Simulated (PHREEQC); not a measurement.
PHREEQC input (ion-association model, wateq4f.dat):

```
SOLUTION_SPECIES
  PO4-3 + 3H+ = H3PO4  # constants of phreeqc.dat
    -log_k 21.721
    -delta_h -10.1 kJ
SOLUTION 1
  temp 25
  units mmol/kgw
  pH 7 charge
  S(6) 4.7
  Ni 4.3
  Mg 0.4
  P 3
  Na 3
END
```

Output (species under 1e-08 mol/kgw left out):

```
Initial solution 1.

-----------------------------Solution composition------------------------------

	Elements           Molality       Moles

	Mg                4.000e-04   4.000e-04
	Na                3.000e-03   3.000e-03
	Ni                4.300e-03   4.300e-03
	P                 3.000e-03   3.000e-03
	S(6)              4.700e-03   4.700e-03

----------------------------Description of solution----------------------------

                                       pH  =   4.888      Charge balance
                                       pe  =   4.000
                        Activity of water  =   1.000
                 Ionic strength (mol/kgw)  =   1.789e-02
                       Mass of water (kg)  =   1.000e+00
                 Total alkalinity (eq/kg)  =  -6.083e-14
                       Temperature (°C)  =  25.00
                  Electrical balance (eq)  =   1.852e-13
 Percent error, 100*(Cat-|An|)/(Cat+|An|)  =   0.00
                               Iterations  =  10
                                  Total H  = 1.110184e+02
                                  Total O  = 5.553702e+01

----------------------------Distribution of species----------------------------

                                               Log       Log       Log    mole V
   Species          Molality    Activity  Molality  Activity     Gamma  cm³/mol

   H+              1.450e-05   1.295e-05    -4.839    -4.888    -0.049      0.00
   H2O             5.551e+01   9.998e-01     1.744    -0.000     0.000     18.07
Mg            4.000e-04
   Mg+2            2.903e-04   1.765e-04    -3.537    -3.753    -0.216     (0)
   MgSO4           9.104e-05   9.142e-05    -4.041    -4.039     0.002     (0)
   MgH2PO4+        1.700e-05   1.497e-05    -4.770    -4.825    -0.055     (0)
   MgHPO4          1.626e-06   1.633e-06    -5.789    -5.787     0.002     (0)
Na            3.000e-03
   Na+             2.967e-03   2.604e-03    -2.528    -2.584    -0.057     (0)
   NaSO4-          3.274e-05   2.884e-05    -4.485    -4.540    -0.055     (0)
   NaHPO4-         7.194e-08   6.336e-08    -7.143    -7.198    -0.055     (0)
Ni            4.300e-03
   Ni+2            3.432e-03   2.022e-03    -2.464    -2.694    -0.230     (0)
   NiSO4           8.677e-04   8.713e-04    -3.062    -3.060     0.002     (0)
   Ni(SO4)2-2      1.755e-07   1.034e-07    -6.756    -6.986    -0.230     (0)
   NiOH+           2.459e-08   2.155e-08    -7.609    -7.667    -0.057     (0)
P             3.000e-03
   H2PO4-          2.955e-03   2.603e-03    -2.529    -2.585    -0.055     (0)
   HPO4-2          2.089e-05   1.248e-05    -4.680    -4.904    -0.224     (0)
   MgH2PO4+        1.700e-05   1.497e-05    -4.770    -4.825    -0.055     (0)
   H3PO4           4.944e-06   4.964e-06    -5.306    -5.304     0.002     (0)
   MgHPO4          1.626e-06   1.633e-06    -5.789    -5.787     0.002     (0)
   NaHPO4-         7.194e-08   6.336e-08    -7.143    -7.198    -0.055     (0)
S(6)          4.700e-03
   SO4-2           3.705e-03   2.210e-03    -2.431    -2.656    -0.224     (0)
   NiSO4           8.677e-04   8.713e-04    -3.062    -3.060     0.002     (0)
   MgSO4           9.104e-05   9.142e-05    -4.041    -4.039     0.002     (0)
   NaSO4-          3.274e-05   2.884e-05    -4.485    -4.540    -0.055     (0)
   HSO4-           3.173e-06   2.783e-06    -5.499    -5.556    -0.057     (0)
   Ni(SO4)2-2      1.755e-07   1.034e-07    -6.756    -6.986    -0.230     (0)

------------------------------Saturation indices-------------------------------

  Phase               SI** log IAP   log K(298 K,   1 atm)

  Brucite         -10.82      6.02   16.84  Mg(OH)2
  Bunsenite        -5.37      7.08   12.45  NiO
  Epsomite         -4.27     -6.41   -2.14  MgSO4:7H2O
  H2(g)           -17.78    -20.93   -3.15  H2
  H2O(g)           -1.51     -0.00    1.51  H2O
  Mirabilite       -6.71     -7.83   -1.11  Na2SO4:10H2O
  Morenosite       -2.99     -5.35   -2.36  NiSO4:7H2O
  Ni(OH)2          -3.72      7.08   10.80  Ni(OH)2
  Ni3(PO4)2        -1.51    -32.81  -31.30  Ni3(PO4)2
  Ni4(OH)6SO4     -16.11     15.89   32.00  Ni4(OH)6SO4
  O2(g)           -47.64    -50.53   -2.89  O2
  Retgersite       -3.31     -5.35   -2.04  NiSO4:6H2O
  Thenardite       -7.65     -7.82   -0.18  Na2SO4

**For a gas, SI = log10(fugacity). Fugacity = pressure * phi / 1 atm.
  For ideal gases, phi = 1.
```

Precipitation was switched off in this run. H3PO4, which wateq4f.dat lacks, is added to it with the constant of phreeqc.dat. The database has no phosphate complexes of Ni. Rows of some solids may be left out of the saturation table. The pe isn't typed and stays at its default of 4, so the indices of metals, sulfur and redox gases mean little.
